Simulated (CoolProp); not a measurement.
The fluid at 424.14 K and 18.1 MPa is throttled through a valve to 8.47 MPa with no heat exchange. The same conditions are run with several fluids, on thermodynamics alone (safety and materials aside).

Computed with CoolProp (reference Helmholtz-energy equation of state of each fluid (ethylene: Smukala 2000; R1234ze(Z): Akasaka 2019; R125: Lemmon 2005; R227EA: Lemmon 2016; sulfur hexafluoride: Guder 2009)).

### Question
Rank ethylene, R1234ze(Z), R125, R227EA, sulfur hexafluoride by temperature change (K), highest first.

### Answer
R1234ze(Z) (-3.5), R227EA (-7.1), R125 (-19.3), sulfur hexafluoride (-19.8), ethylene (-31.0)

```csv
fluid,final phase,final density (kg/m³)
ethylene,supercritical,89.4
R1234ze(Z),liquid,877
R125,supercritical,524
R227EA,supercritical,868
sulfur hexafluoride,supercritical,536
```
